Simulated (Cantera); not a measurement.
Input (Python, Cantera) and output of one run.

```python
import numpy as np
import cantera as ct

gas_names = """
    C CH CH2 CH3 CH2OH CH3O CH4 CH3OH CN CO CO2 COOH C2 C2H CHCO,ketyl C2H2,acetylene C2H2,vinylidene
    CH2CO,ketene C2H3,vinyl CH3CN CH3CO,acetyl C2H4 C2H4O,ethylen CH3CHO,ethanal CH3COOH (HCOOH)2 C2H5
    C2H6 CH3OCH3 C2H5OH CCN CNC C2N2 C2O C3 C3H3,propargyl C3H4,allene C3H4,propyne C3H4,cyclo-
    C3H5,allyl C3H6,propylene C3H6,cyclo- C3H6O C3H7,n-propyl C3H7,i-propyl C3H8 C3H8O,1propanol
    C3H8O,2propanol C3O2 C4 C4H2 C4H4,1,3-cyclo- C4H6,butadiene C4H6,2-butyne C4H6,cyclo- C4H8,1-butene
    C4H8,cis2-buten C4H8,tr2-butene C4H8,isobutene C4H8,cyclo- (CH3COOH)2 C4H9,n-butyl C4H9,i-butyl
    C4H9,s-butyl C4H9,t-butyl C4H10,isobutane C4H10,n-butane C4N2 C5 C5H6,1,3cyclo- C5H8,cyclo-
    C5H10,1-pentene C5H10,cyclo- C5H11,pentyl C5H11,t-pentyl C5H12,n-pentane C5H12,i-pentane
    CH3C(CH3)2CH3 C6H2 C6H5,phenyl C6H5O,phenoxy C6H6 C6H5OH,phenol C6H10,cyclo- C6H12,1-hexene
    C6H12,cyclo- C6H13,n-hexyl C7H7,benzyl C7H8 C7H8O,cresol C7H14,1-heptene C7H15,n-heptyl
    C7H16,n-heptane C8H8,styrene C8H10,ethylbenz C8H16,1-octene C8H17,n-octyl C8H18,isooctane
    C8H18,n-octane C9H19,n-nonyl C10H8,naphthale C10H21,n-decyl C12H9,o-bipheny C12H10,bipheny H HCN HCO
    HCCN HNC HNCO HNO HNO2 HNO3 HO2 H2 HCHO,formaldehy HCOOH H2O H2O2 N NCO NH NH2 NH3 NH2OH NO NO2 NO3
    N2 N2H2 N2H4 N2O O OH O2 O3 Si SiC SiC2 SiC4H12 SiH SiH2 SiH3 SiH4 SiN SiO SiO2 Si2 Si2C Si2N Si3
""".split()
cond_names = """
    C(gr) C6H6(L) C7H8(L) C8H18(L),n-octa H2O(s) H2O(L) Si(cr) Si(L) SiC(b) SiO2(Lqz) SiO2(hqz) SiO2(L)
    Si2N2O(s) Si3N4(a)
""".split()


def load(file, names, dense=False):
    # The tables refer to 1 bar. Condensed volumes are neglected.
    table = {s.name: s for s in ct.Species.list_from_file(file)}
    out = []
    for n in names:
        d = dict(table[n].input_data)
        d["thermo"] = dict(d["thermo"], **{"reference-pressure": 1e5})
        if dense:
            d["equation-of-state"] = {"model": "constant-volume", "density": "1e6 g/cm^3"}
        out.append(ct.Species.from_dict(d))
    return out


gas = ct.Solution(thermo="ideal-gas", species=load("nasa_gas.yaml", gas_names))
cond = {s.name: ct.Solution(thermo="fixed-stoichiometry", species=[s], name=s.name)
        for s in load("nasa_condensed.yaml", cond_names, dense=True)}
atoms = {
    'SiC': {'Si': 1, 'C': 1},
    'H2O': {'H': 2, 'O': 1},
    'N2': {'N': 2},
}
top_T = {'C(gr)': 4500, 'SiC(b)': 3050, 'Si2N2O(s)': 2100, 'Si3N4(a)': 2400}  # K; cautious upper limits of use, not melting points


def equilibrate(T, P, feed):
    n = {}
    for name, mol in feed.items():
        for a, k in atoms[name].items():
            n[a] = n.get(a, 0.0) + k * mol
    gas.TPX = T, P, n
    mass = sum(n.values()) * gas.mean_molecular_weight
    gas.equilibrate("TP")
    valid = [c for c in cond.values() if c.min_temp <= T <= top_T.get(c.name, c.max_temp)]
    mix = ct.Mixture([(gas, mass / gas.mean_molecular_weight)] + [(c, 0.0) for c in valid])
    mix.T, mix.P = T, P
    mix.equilibrate("TP", solver="vcs", rtol=1e-11, max_steps=5000)
    return mix


results = []
P = 13  # Pa
for T in [1098, 1173, 1248, 1323, 1398, 1473, 1548, 1623, 1698, 1773, 1848]:
    for m in [1.6, 3.1, 6, 12, 22, 43, 84, 160, 320, 610]:
        feed = {'SiC': 1, 'H2O': 4, 'N2': m}  # mol
        mix = equilibrate(T, P, feed)
        results.append((T, P, feed, dict(zip(mix.species_names, mix.species_moles))))

for T, P, feed, n in results:
    print(f"{T:7g} {feed['N2']:10.4g}  " + (" + ".join(c for c in cond_names if n.get(c, 0) > 1e-12) or "gas only"))
```

It prints:

```
   1098        1.6  SiO2(hqz)
   1098        3.1  SiO2(hqz)
   1098          6  SiO2(hqz)
   1098         12  SiO2(hqz)
   1098         22  SiO2(hqz)
   1098         43  SiO2(hqz)
   1098         84  SiO2(hqz)
   1098        160  SiO2(hqz)
   1098        320  SiO2(hqz)
   1098        610  SiO2(hqz)
   1173        1.6  SiO2(hqz)
   1173        3.1  SiO2(hqz)
   1173          6  SiO2(hqz)
   1173         12  SiO2(hqz)
   1173         22  SiO2(hqz)
   1173         43  SiO2(hqz)
   1173         84  SiO2(hqz)
   1173        160  SiO2(hqz)
   1173        320  SiO2(hqz)
   1173        610  SiO2(hqz)
   1248        1.6  SiO2(hqz)
   1248        3.1  SiO2(hqz)
   1248          6  SiO2(hqz)
   1248         12  SiO2(hqz)
   1248         22  SiO2(hqz)
   1248         43  SiO2(hqz)
   1248         84  SiO2(hqz)
   1248        160  SiO2(hqz)
   1248        320  SiO2(hqz)
   1248        610  SiO2(hqz)
   1323        1.6  SiO2(hqz)
   1323        3.1  SiO2(hqz)
   1323          6  SiO2(hqz)
   1323         12  SiO2(hqz)
   1323         22  SiO2(hqz)
   1323         43  SiO2(hqz)
   1323         84  SiO2(hqz)
   1323        160  SiO2(hqz)
   1323        320  SiO2(hqz)
   1323        610  SiO2(hqz)
   1398        1.6  SiO2(hqz)
   1398        3.1  SiO2(hqz)
   1398          6  SiO2(hqz)
   1398         12  SiO2(hqz)
   1398         22  SiO2(hqz)
   1398         43  SiO2(hqz)
   1398         84  SiO2(hqz)
   1398        160  SiO2(hqz)
   1398        320  SiO2(hqz)
   1398        610  SiO2(hqz)
   1473        1.6  SiO2(hqz)
   1473        3.1  SiO2(hqz)
   1473          6  SiO2(hqz)
   1473         12  SiO2(hqz)
   1473         22  SiO2(hqz)
   1473         43  SiO2(hqz)
   1473         84  SiO2(hqz)
   1473        160  SiO2(hqz)
   1473        320  SiO2(hqz)
   1473        610  SiO2(hqz)
   1548        1.6  SiO2(hqz)
   1548        3.1  SiO2(hqz)
   1548          6  SiO2(hqz)
   1548         12  SiO2(hqz)
   1548         22  SiO2(hqz)
   1548         43  SiO2(hqz)
   1548         84  SiO2(hqz)
   1548        160  SiO2(hqz)
   1548        320  SiO2(hqz)
   1548        610  SiO2(hqz)
   1623        1.6  SiO2(hqz)
   1623        3.1  SiO2(hqz)
   1623          6  SiO2(hqz)
   1623         12  SiO2(hqz)
   1623         22  SiO2(hqz)
   1623         43  SiO2(hqz)
   1623         84  SiO2(hqz)
   1623        160  SiO2(hqz)
   1623        320  SiO2(hqz)
   1623        610  SiO2(hqz)
   1698        1.6  SiO2(L)
   1698        3.1  SiO2(L)
   1698          6  SiO2(L)
   1698         12  SiO2(L)
   1698         22  SiO2(L)
   1698         43  SiO2(L)
   1698         84  SiO2(L)
   1698        160  SiO2(L)
   1698        320  SiO2(L)
   1698        610  gas only
   1773        1.6  SiO2(L)
   1773        3.1  SiO2(L)
   1773          6  SiO2(L)
   1773         12  SiO2(L)
   1773         22  SiO2(L)
   1773         43  SiO2(L)
   1773         84  gas only
   1773        160  gas only
   1773        320  gas only
   1773        610  gas only
   1848        1.6  SiO2(L)
   1848        3.1  SiO2(L)
   1848          6  SiO2(L)
   1848         12  SiO2(L)
   1848         22  gas only
   1848         43  gas only
   1848         84  gas only
   1848        160  gas only
   1848        320  gas only
   1848        610  gas only
```

Equilibrium computed with Cantera from the NASA thermochemical tables; the gas is ideal and each condensed phase is pure. The tables hold silica as quartz up to 1696 K and as liquid above; real silica turns to tridymite and cristobalite and melts near 1996 K.
